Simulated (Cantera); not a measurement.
A perfectly stirred reactor is fed with C2H4 : O2 : N2 = 1 : 3.26 : 8.6 (molar parts), at 3750 Torr; it is adiabatic with a 775 K inlet, and is followed from long to short residence time, starting on the burning branch (τ in s: 0.027, 0.015, 0.0088, 0.005, 0.0029, 0.0016, 0.00093, 0.00053, 0.0003, 0.00017, 9.9e-05, 5.6e-05).

Cantera simulation using GRI-Mech 3.0 (53 species, 325 reactions); the numbers are that mechanism's predictions, not measurements. GRI-Mech 3.0 was tuned for natural gas; its chemistry of ethylene as a main component is partial and can be far from experiment.

**Question.** Predict: blow-out, bracketed by the residence times tried; x(C2H4) at τ = 27.0 ms; x(O2) at τ = 27.0 ms; x(N2O) at τ = 27.0 ms; x(HCN) at τ = 27.0 ms; x(HO2) at τ = 27.0 ms; x(C2H4) at τ = 0.930 ms; x(O2) at τ = 0.930 ms; x(N2O) at τ = 0.930 ms; x(HCN) at τ = 0.930 ms; x(HO2) at τ = 0.930 ms.

**Answer.** 
```json
{
  "blow_out_bracketed_by_the_residence_times_tried": "burning at 56.0 µs, the shortest tried",
  "x(C2H4) at τ = 27.0 ms": "1.67e-7",
  "x(O2) at τ = 27.0 ms": "0.0321",
  "x(N2O) at τ = 27.0 ms": "1.47e-6",
  "x(HCN) at τ = 27.0 ms": "6.24e-8",
  "x(HO2) at τ = 27.0 ms": "1.21e-5",
  "x(C2H4) at τ = 0.930 ms": "4.59e-6",
  "x(O2) at τ = 0.930 ms": "0.0347",
  "x(N2O) at τ = 0.930 ms": "1.43e-6",
  "x(HCN) at τ = 0.930 ms": "1.09e-6",
  "x(HO2) at τ = 0.930 ms": "1.27e-5"
}
```
